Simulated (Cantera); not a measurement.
A freely propagating, adiabatic, planar premixed flame of C₂H₆ : O₂ : N₂ = 1 : 3.65 : 14 (molar parts), equivalence ratio 0.96, unburnt at 575 K and 735 Torr; mixture-averaged transport, grid criteria slope 0.08 and curve 0.16, no radiation.

Model: GRI-Mech 3.0 (53 species, 325 reactions), integrated in Cantera. Burning velocities carry a grid error of a few per cent, more on coarse grids.

**Question.** Predict: laminar burning velocity; thermal thickness; peak x(OH); peak x(HCO); peak x(C₂H₄).

**Answer.** 
```
Item                        Result
------------------------  --------
laminar burning velocity  123 cm/s
thermal thickness         0.312 mm
peak x(OH)                  0.0101
peak x(HCO)                8.92e-5
peak x(C₂H₄)               0.00549
```
